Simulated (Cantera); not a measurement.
Dilute partial oxidation

An isothermal, constant-pressure homogeneous reactor starts with 0.327 % CH2O, 0.437 % O2, 99.2 % N2, equivalence ratio 0.75, at 1175 K and 520000 Pa.

Detailed kinetics in Cantera: GRI-Mech 3.0 (53 species, 325 reactions).

```csv
t (s),x CH2O,x O2,x C2H4,x C2H6,x H2O2
0.000200,0.00326,0.00436,<1e-12,<1e-12,8.12e-7
0.000535,0.00296,0.00427,<1e-12,<1e-12,1.97e-5
0.00143,8.80e-5,0.00357,<1e-12,<1e-12,2.78e-6
0.00382,2.63e-11,0.00226,<1e-12,<1e-12,1.04e-7
0.0102,5.64e-12,0.00200,<1e-12,<1e-12,5.52e-8
0.0273,2.08e-12,0.00170,<1e-12,<1e-12,3.40e-8
0.0731,<1e-12,0.00136,<1e-12,<1e-12,1.51e-8
0.196,<1e-12,0.00116,<1e-12,<1e-12,3.10e-9
0.523,<1e-12,0.00110,<1e-12,<1e-12,2.50e-10
1.40,<1e-12,0.00109,<1e-12,<1e-12,7.17e-11
3.74,<1e-12,0.00109,<1e-12,<1e-12,2.48e-11
10.0,<1e-12,0.00109,<1e-12,<1e-12,6.13e-12
```
x: mole fraction; the columns are a selection and need not sum to one.

Equilibrium at this temperature and pressure: CH2O <1e-12, O2 0.00109, C2H4 <1e-12, C2H6 <1e-12, H2O2 4.69e-12 (gas phase only).
